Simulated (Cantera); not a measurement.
Standard-state values (1 bar) from the NASA 1993 polynomials, evaluated with Cantera. Values are per mole of reaction as written; species without (g) are pure solids or liquids, kept so even where they would boil at 1 bar.

2 CH2Cl2(g) + 4 TiCl3 = C2H4(g) + 4 TiCl4

```json
[
 {"T (K)": "300", "ΔH° (kJ)": "-86.2", "ΔS° (J/K)": "129.9", "ΔG° (kJ)": "-125.1", "log10 K": "21.79"},
 {"T (K)": "375", "ΔH° (kJ)": "(withheld)", "ΔS° (J/K)": "(withheld)", "ΔG° (kJ)": "(withheld)", "log10 K": "(withheld)"},
 {"T (K)": "400", "ΔH° (kJ)": "-73.4", "ΔS° (J/K)": "166.6", "ΔG° (kJ)": "-140.1", "log10 K": "18.29"},
 {"T (K)": "425", "ΔH° (kJ)": "(withheld)", "ΔS° (J/K)": "(withheld)", "ΔG° (kJ)": "(withheld)", "log10 K": "(withheld)"},
 {"T (K)": "450", "ΔH° (kJ)": "-67.4", "ΔS° (J/K)": "180.8", "ΔG° (kJ)": "-148.8", "log10 K": "17.27"},
 {"T (K)": "475", "ΔH° (kJ)": "(withheld)", "ΔS° (J/K)": "(withheld)", "ΔG° (kJ)": "(withheld)", "log10 K": "(withheld)"},
 {"T (K)": "500", "ΔH° (kJ)": "-61.6", "ΔS° (J/K)": "193.1", "ΔG° (kJ)": "-158.1", "log10 K": "16.52"}
]
```

**Question.** What belongs in the gaps?

**Answer.** 
- 375, ΔH° (kJ): -76.5
- 375, ΔS° (J/K): 158.6
- 375, ΔG° (kJ): -136.0
- 375, log10 K: 18.95
- 425, ΔH° (kJ): -70.4
- 425, ΔS° (J/K): 174.0
- 425, ΔG° (kJ): -144.3
- 425, log10 K: 17.74
- 475, ΔH° (kJ): -64.5
- 475, ΔS° (J/K): 187.2
- 475, ΔG° (kJ): -153.4
- 475, log10 K: 16.87
